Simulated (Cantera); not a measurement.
TiN + O₂ + N₂ (nitride etching)

A closed system holds: 1 mol TiN, 0.16 mol O₂, 0.53 mol N₂, at 1330 Pa.

Cantera equilibrium calculation (NASA polynomials, part measured and part estimated; ideal gas, pure solids and liquids). Candidate condensed phases: Ti, TiN, TiO, TiO₂, Ti₂O₃, Ti₃O₅, Ti₄O₇; 12 gas species. Mutual solubility and eutectic melting of coexisting phases are not modelled. TiN: taken at fixed stoichiometry. Condensed phases not in the tables: Magnéli phases beyond Ti₄O₇. Rates play no part.

From 800 °C to 900 °C the condensed part is TiN(s) + Ti₄O₇(s). From 1000 °C to 1300 °C the condensed part is TiN(s) + Ti₃O₅(s). From 1400 °C to 1700 °C the condensed part is TiN(s) + Ti₂O₃(s).

| T (°C) | x N₂ | x TiO | x TiO₂ | x Ti | x NO | x O | x N | n TiN(s) | n Ti₄O₇(s) | n Ti₃O₅(s) | n Ti₂O₃(s) |
|---|---|---|---|---|---|---|---|---|---|---|---|
| 800 | 1.00 | <1e-12 | <1e-12 | <1e-12 | <1e-12 | <1e-12 | <1e-12 | 0.817 | 0.0457 | 0 | 0 |
| 900 | 1.00 | <1e-12 | <1e-12 | <1e-12 | <1e-12 | <1e-12 | <1e-12 | 0.817 | 0.0457 | 0 | 0 |
| 1000 | 1.00 | <1e-12 | <1e-12 | <1e-12 | <1e-12 | <1e-12 | <1e-12 | 0.808 | 0 | 0.0640 | 0 |
| 1100 | 1.00 | <1e-12 | <1e-12 | <1e-12 | 1.56e-12 | <1e-12 | <1e-12 | 0.808 | 0 | 0.0640 | 0 |
| 1200 | 1.00 | 3.02e-11 | 1.13e-11 | <1e-12 | 1.45e-11 | <1e-12 | <1e-12 | 0.808 | 0 | 0.0640 | 0 |
| 1300 | 1.00 | 9.13e-10 | 2.29e-10 | 2.03e-12 | 1.01e-10 | 2.17e-12 | 3.12e-12 | 0.808 | 0 | 0.0640 | 0 |
| 1400 | 1.00 | 1.76e-8 | 2.99e-9 | 7.64e-11 | 5.40e-10 | 2.43e-11 | 2.79e-11 | 0.787 | 0 | 0 | 0.107 |
| 1500 | 1.00 | 2.37e-7 | 2.84e-8 | 1.90e-9 | 2.36e-9 | 2.06e-10 | 1.94e-10 | 0.787 | 0 | 0 | 0.107 |
| 1600 | 1.000 | 2.41e-6 | 2.09e-7 | 3.32e-8 | 8.79e-9 | 1.39e-9 | 1.10e-9 | 0.787 | 0 | 0 | 0.107 |
| 1700 | 1.000 | 1.91e-5 | 1.25e-6 | 4.33e-7 | 2.86e-8 | 7.70e-9 | 5.26e-9 | 0.787 | 0 | 0 | 0.107 |
x: gas mole fraction; n: condensed amount in mol.
